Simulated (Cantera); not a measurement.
Source: NASA polynomial tables (part measured, part estimated), evaluated in Cantera. Values are per mole of reaction as written; species without (g) are pure solids or liquids, kept so even where they would boil at 1 bar.

2 B + 3 N₂O(g) → 3 N₂(g) + B₂O₃(g), with ΔH° = -1080.7 kJ and ΔS° = 187.0 J/K at 300 K.

How far is the shortcut ΔG° ≈ ΔH°(300 K) − T·ΔS°(300 K) from the full temperature-dependent value at 623, 698, 773, 848, 923 K?


```tsv
T (K)	shortcut (kJ)	full (kJ)	difference (kJ)	difference in log10 K
623	-1197.3	-1197.9	0.6	-0.05
698	-1211.3	-1211.8	0.6	-0.04
773	-1225.3	-1225.7	0.4	-0.03
848	-1239.3	-1239.4	0.1	-0.01
923	-1253.4	-1253.0	-0.3	0.02
```
The shortcut ignores the heat-capacity change of the reaction.
